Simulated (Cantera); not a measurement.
Source: NASA polynomial tables (part measured, part estimated), evaluated in Cantera. Values are per mole of reaction as written; species without (g) are pure solids or liquids, kept so even where they would boil at 1 bar.

Q: Between 623 and 748 K, where is each reaction favourable under standard conditions?
- 2 PbCl2 + 2 OH(g) ⇌ H2(g) + 4 Cl(g) + 2 PbO
- Cl2(g) + 2 Pb + H2O2(g) ⇌ 2 PbO(g) + 2 HCl(g)
- H2O2(g) + 2 Pb(g) + 2 Cl(g) ⇌ 2 HCl(g) + 2 PbO

A: 
- 2 PbCl2 + 2 OH(g) ⇌ H2(g) + 4 Cl(g) + 2 PbO: ΔG° is 509 kJ at 623 K and 474 kJ at 748 K; it stays positive (K < 1). ΔH° is 686 kJ and ΔS° 284 J/K at 748 K.
- Cl2(g) + 2 Pb + H2O2(g) ⇌ 2 PbO(g) + 2 HCl(g): ΔG° is -72 kJ at 623 K and -102 kJ at 748 K; it stays negative (K > 1). ΔH° is 76 kJ and ΔS° 238 J/K at 748 K.
- H2O2(g) + 2 Pb(g) + 2 Cl(g) ⇌ 2 HCl(g) + 2 PbO: ΔG° is -869 kJ at 623 K and -820 kJ at 748 K; it stays negative (K > 1). ΔH° is -1108 kJ and ΔS° -384 J/K at 748 K.
